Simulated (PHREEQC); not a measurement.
Dissolve 0.00098 mol/kgw NaHCO3, 0.0019 mol/kgw K2HPO4 and 0.0003 mol/kgw NaCl at 79 °C. Closed to the air; pH follows from the charge balance.

Computed with PHREEQC (ion-association model, wateq4f.dat).

No solid was allowed to form.

**Question.** Predict the pH, ionic strength.

**Answer.** pH 8.35; ionic strength 0.00690 mol/kgw.

**Question.** In which forms is C present?

**Answer.** HCO3- 97 %, CO3-2 2.2 %, CO2 0.8 % of the C.

H3PO4, which wateq4f.dat lacks, is added to it with the constant of phreeqc.dat. Away from 25 °C the constants follow the database's enthalpies or fits; those with neither stay at their 25 °C values.
